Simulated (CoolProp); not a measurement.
A single-stage vapour-compression cycle with the fluid: evaporating at 222.15 K (dew point), condensing at 270.15 K (bubble point), superheat 2 K, subcooling 0 K, compressor efficiency 0.75, no pressure losses. The same conditions are run with several fluids, on thermodynamics alone (safety and materials aside).

The numbers come from the reference Helmholtz-energy equation of state of each fluid (propylene: Lemmon 2013; C2F6 (R116): Lemmon 2006; R1234ze(E): Thol 2016; R143a: Lemmon and Jacobsen 2000; CH3F (R41): Lemmon 2006; R404A: Lemmon 2003) in CoolProp. Blends and air are pseudo-pure fits.

Rank propylene, C2F6 (R116), R1234ze(E), R143a, CH3F (R41), R404A by cooling COP, highest first.

propylene (2.86), R1234ze(E) (2.84), R143a (2.78), R404A (2.70), CH3F (R41) (2.64), C2F6 (R116) (2.04)

```json
[
 {"fluid": "propylene", "pressure ratio": "6.16", "discharge temperature (K)": "312.6", "refrigerating effect (kJ/kg)": "335", "volumetric capacity (kJ/m³)": "677"},
 {"fluid": "C2F6 (R116)", "pressure ratio": "4.78", "discharge temperature (K)": "277.8", "refrigerating effect (kJ/kg)": "50.5", "volumetric capacity (kJ/m³)": "1490"},
 {"fluid": "R1234ze(E)", "pressure ratio": "9.83", "discharge temperature (K)": "294.4", "refrigerating effect (kJ/kg)": "154", "volumetric capacity (kJ/m³)": "187"},
 {"fluid": "R143a", "pressure ratio": "6.67", "discharge temperature (K)": "300.9", "refrigerating effect (kJ/kg)": "164", "volumetric capacity (kJ/m³)": "653"},
 {"fluid": "CH3F (R41)", "pressure ratio": "5.04", "discharge temperature (K)": "348.9", "refrigerating effect (kJ/kg)": "338", "volumetric capacity (kJ/m³)": "2540"},
 {"fluid": "R404A", "pressure ratio": "7.20", "discharge temperature (K)": "298.2", "refrigerating effect (kJ/kg)": "143", "volumetric capacity (kJ/m³)": "597"}
]
```
